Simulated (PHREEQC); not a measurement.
PHREEQC input (ion-association model, phreeqc.dat):

```
SOLUTION 1
  temp 25
  units mol/kgw
  pH 7 charge
  Br 0.12
  Zn 0.06
END
```

Output (species under 1e-12 mol/kgw left out):

```
Initial solution 1.

-----------------------------Solution composition------------------------------

	Elements           Molality       Moles

	Br                1.200e-01   1.200e-01
	Zn                6.000e-02   6.000e-02

----------------------------Description of solution----------------------------

                                       pH  =   5.333      Charge balance
                                       pe  =   4.000
    Specific Conductance (µS/cm,  25°C)  = 11230
                        Density (g/cm³)  =   1.00899
                               Volume (L)  =   1.00448
                        Activity of water  =   0.997
                 Ionic strength (mol/kgw)  =   1.789e-01
                       Mass of water (kg)  =   1.000e+00
                 Total alkalinity (eq/kg)  =   4.984e-12
                       Temperature (°C)  =  25.00
                  Electrical balance (eq)  =   4.176e-10
 Percent error, 100*(Cat-|An|)/(Cat+|An|)  =   0.00
                               Iterations  =   6
                                  Total H  = 1.110124e+02
                                  Total O  = 5.550622e+01

----------------------------Distribution of species----------------------------

                                               Log       Log       Log    mole V
   Species          Molality    Activity  Molality  Activity     Gamma  cm³/mol

   H+              5.791e-06   4.644e-06    -5.237    -5.333    -0.096      0.00
   OH-             3.035e-09   2.173e-09    -8.518    -8.663    -0.145     -3.54
   H2O             5.551e+01   9.969e-01     1.744    -0.001     0.000     18.07
Br            1.200e-01
   Br-             1.194e-01   8.411e-02    -0.923    -1.075    -0.152     24.91
   ZnBr+           5.420e-04   4.072e-04    -3.266    -3.390    -0.124     (0)
   ZnBr2           1.309e-05   1.364e-05    -4.883    -4.865     0.018     (0)
Zn            6.000e-02
   Zn+2            5.944e-02   1.840e-02    -1.226    -1.735    -0.509    -24.52
   ZnBr+           5.420e-04   4.072e-04    -3.266    -3.390    -0.124     (0)
   ZnBr2           1.309e-05   1.364e-05    -4.883    -4.865     0.018     (0)
   ZnOH+           5.767e-06   4.332e-06    -5.239    -5.363    -0.124     (0)
   Zn(OH)2         1.025e-08   1.068e-08    -7.989    -7.971     0.018     (0)

------------------------------Saturation indices-------------------------------

  Phase               SI** log IAP   log K(298 K,   1 atm)

  H2(g)           -18.72    -21.82   -3.10  H2
  H2O(g)           -1.50     -0.00    1.50  H2O
  O2(g)           -45.86    -48.75   -2.89  O2
  Zn(OH)2(e)       -2.57      8.93   11.50  Zn(OH)2

**For a gas, SI = log10(fugacity). Fugacity = pressure * phi / 1 atm.
  For ideal gases, phi = 1.
```

No solid was allowed to form. Rows of some solids may be left out of the saturation table. The pe isn't typed and stays at its default of 4, so the indices of metals, sulfur and redox gases mean little.
